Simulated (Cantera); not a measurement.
Cantera with NASA thermochemical tables; ideal gases at 1 bar, condensed phases pure. Values are per mole of reaction as written; species without (g) are pure solids or liquids, kept so even where they would boil at 1 bar. VO: taken at fixed stoichiometry.

4 VO + 6 OH(g) = 2 V₂O₅ + 3 H₂(g)

| T (K) | ΔH° (kJ) | ΔS° (J/K) | ΔG° (kJ) | log10 K | condensed phases |
|---|---|---|---|---|---|
| 300 | -1610.2 | -605.6 | -1428.5 | 248.72 | VO(s), V₂O₅(s) |
| 1175 | -1454.2 | -433.2 | -945.2 | 42.02 | VO(s), V₂O₅(l) |
| 1225 | -1452.7 | -432.0 | -923.6 | 39.38 | VO(s), V₂O₅(l) |
| 1275 | … | … | … | … | VO(s), V₂O₅(l) |
| 1325 | -1450.3 | -430.1 | -880.5 | 34.71 | VO(s), V₂O₅(l) |
| 1375 | … | … | … | … | VO(s), V₂O₅(l) |
| 1425 | -1448.7 | -428.9 | -837.5 | 30.70 | VO(s), V₂O₅(l) |
| 1475 | … | … | … | … | VO(s), V₂O₅(l) |
| 1525 | -1447.7 | -428.2 | -794.7 | 27.22 | VO(s), V₂O₅(l) |
| 1575 | … | … | … | … | VO(s), V₂O₅(l) |

Problem. Some entries are withheld; supply them.

Solution. 
- 1275, ΔH° (kJ): -1451.4
- 1275, ΔS° (J/K): -430.9
- 1275, ΔG° (kJ): -902.0
- 1275, log10 K: 36.95
- 1375, ΔH° (kJ): -1449.4
- 1375, ΔS° (J/K): -429.4
- 1375, ΔG° (kJ): -859.0
- 1375, log10 K: 32.63
- 1475, ΔH° (kJ): -1448.1
- 1475, ΔS° (J/K): -428.5
- 1475, ΔG° (kJ): -816.1
- 1475, log10 K: 28.90
- 1575, ΔH° (kJ): -1447.5
- 1575, ΔS° (J/K): -428.1
- 1575, ΔG° (kJ): -773.3
- 1575, log10 K: 25.65
